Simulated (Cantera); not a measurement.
A freely propagating, adiabatic, planar premixed flame of 5.49 % C2H4, 19.8 % O2, 74.7 % N2, equivalence ratio 0.83, unburnt at 648 K and 8.10 bar; mixture-averaged transport, grid criteria slope 0.08 and curve 0.16, no radiation.

Computed with Cantera and GRI-Mech 3.0 (53 species, 325 reactions). GRI-Mech 3.0 was tuned for natural gas; its chemistry of ethylene as a main component is partial and can be far from experiment. Burning velocities carry a grid error of a few per cent, more on coarse grids.

x: mole fraction of selected species; z is measured from the peak of heat release.

```tsv
z (mm)	T (K)	u (m/s)	x C2H4	x O2	x CH2CO	x HCN	x CH4	x CH2O
-0.121	648	1.61	0.0549	0.198	3.34e-8	<1e-8	2.56e-7	2.26e-7
-0.0804	649	1.62	0.0548	0.198	4.56e-7	<1e-8	2.18e-6	2.58e-6
-0.0603	652	1.62	0.0548	0.198	1.90e-6	<1e-8	6.79e-6	9.50e-6
-0.0402	673	1.68	0.0542	0.196	1.89e-5	<1e-8	3.64e-5	7.06e-5
-0.0201	889	2.24	0.0467	0.176	0.000506	?	0.000330	0.000925
-0.0100	1264	3.23	0.0292	0.142	0.00222	?	0.000828	0.00174
0	1682	4.35	0.00828	0.100	0.00301	?	0.000845	0.000868
0.0100	1922	4.98	0.000762	0.0729	0.00101	?	0.000245	0.000186
0.0201	2027	5.23	2.81e-5	0.0600	0.000143	?	2.88e-5	2.12e-5
0.0402	2143	5.48	2.56e-8	0.0498	1.57e-6	?	1.98e-7	1.58e-7
0.0804	2267	5.75	<1e-8	0.0429	<1e-8	<1e-8	<1e-8	<1e-8
0.161	2369	5.96	<1e-8	0.0385	<1e-8	<1e-8	<1e-8	<1e-8
0.322	2431	6.09	<1e-8	0.0359	<1e-8	<1e-8	<1e-8	<1e-8
```

### Question
What belongs in the gaps?

### Answer

- -0.0201, x HCN: 8.03e-8
- -0.0100, x HCN: 3.00e-7
- 0, x HCN: 8.32e-7
- 0.0100, x HCN: 1.24e-6
- 0.0201, x HCN: 7.56e-7
- 0.0402, x HCN: 1.11e-7
